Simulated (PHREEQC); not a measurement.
Part of a PHREEQC output (ion-association model, phreeqc.dat) (species under 1e-09 mol/kgw left out):

```
Initial solution 1.

-----------------------------Solution composition------------------------------

	Elements           Molality       Moles

	F                 2.197e-01   2.197e-01
	N(-3)             1.700e-03   1.700e-03
	P                 3.400e-04   3.400e-04
	Si                2.200e-02   2.200e-02

----------------------------Description of solution----------------------------

                                       pH  =   1.423      Charge balance
                                       pe  =   4.000
    Specific Conductance (µS/cm,  25°C)  = 13616
                        Density (g/cm³)  =   0.99995
                               Volume (L)  =   1.00504
                        Activity of water  =   0.997
                 Ionic strength (mol/kgw)  =   6.861e-02
                       Mass of water (kg)  =   1.000e+00
                 Total alkalinity (eq/kg)  =  -2.183e-01
                       Temperature (°C)  =  25.00
                  Electrical balance (eq)  =  -2.148e-10
 Percent error, 100*(Cat-|An|)/(Cat+|An|)  =  -0.00
                               Iterations  =  24
                                  Total H  = 1.111503e+02
                                  Total O  = 5.550758e+01

----------------------------Distribution of species----------------------------

                                               Log       Log       Log    mole V
   Species          Molality    Activity  Molality  Activity     Gamma  cm³/mol

   H+              4.491e-02   3.776e-02    -1.348    -1.423    -0.075      0.00
   H2O             5.551e+01   9.973e-01     1.744    -0.001     0.000     18.07
F             2.197e-01
   HF              8.453e-02   8.588e-02    -1.073    -1.066     0.007     12.50
   SiF6-2          2.200e-02   9.307e-03    -1.658    -2.031    -0.374     43.44
   F-              1.921e-03   1.517e-03    -2.716    -2.819    -0.103     -1.10
   HF2-            6.225e-04   4.997e-04    -3.206    -3.301    -0.095     22.28
N(-3)         1.700e-03
   NH4+            1.700e-03   1.320e-03    -2.770    -2.879    -0.110     18.14
P             3.400e-04
   H3PO4           2.774e-04   2.819e-04    -3.557    -3.550     0.007     47.41
   H2PO4-          6.255e-05   5.070e-05    -4.204    -4.295    -0.091     33.50
Si            2.200e-02
   SiF6-2          2.200e-02   9.307e-03    -1.658    -2.031    -0.374     43.44

------------------------------Saturation indices-------------------------------

  Phase               SI** log IAP   log K(298 K,   1 atm)

  Chalcedony       -6.06     -9.61   -3.55  SiO2
  H2(g)           -10.89    -14.00   -3.10  H2
  H2O(g)           -1.50     -0.00    1.50  H2O
  NH3(g)          -12.50    -10.70    1.80  NH3
  O2(g)           -61.50    -64.39   -2.89  O2
  Quartz           -5.63     -9.61   -3.98  SiO2
  SiO2(a)          -6.89     -9.61   -2.71  SiO2

**For a gas, SI = log10(fugacity). Fugacity = pressure * phi / 1 atm.
  For ideal gases, phi = 1.
```

Task: What share of the P does its main species hold, and what mean charge does dissolved P carry?

Result: H3PO4 holds 82 % of the P; over all its species the charge per P is -0.18.

Precipitation was switched off in this run. SiF6-2 is the database's only silicon fluoride. Rows of some solids may be left out of the saturation table. The pe isn't typed and stays at its default of 4, so the indices of metals, sulfur and redox gases mean little. The printed conductance leaves out ions that have no diffusion coefficient in the database.
